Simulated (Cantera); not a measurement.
Mixture: C₂H₄ : O₂ : N₂ = 1 : 2 : 8.8 (molar parts), equivalence ratio 1.5, at 1.00 atm, adiabatic and at constant pressure. Ignition delay is the time to a rise of 400 K.

Cantera simulation using GRI-Mech 3.0 (53 species, 325 reactions); the numbers are that mechanism's predictions, not measurements. GRI-Mech 3.0 was tuned for natural gas; its chemistry of ethylene as a main component is partial and can be far from experiment.

Question: What does this change do: pressure from 1.00 atm to 7.20 atm?

Answer: 
```tsv
quantity	before	after
delay at 1198 K	0.566 ms	0.989 ms
delay at 1273 K	0.147 ms	0.161 ms
delay at 1348 K	72.3 µs	35.4 µs
delay at 1423 K	45.1 µs	12.4 µs
delay at 1498 K	31.5 µs	6.59 µs
delay at 1573 K	23.5 µs	4.28 µs
delay at 1648 K	18.2 µs	3.07 µs
apparent activation energy between 1498 and 1648 K	75 kJ/mol	100 kJ/mol
```
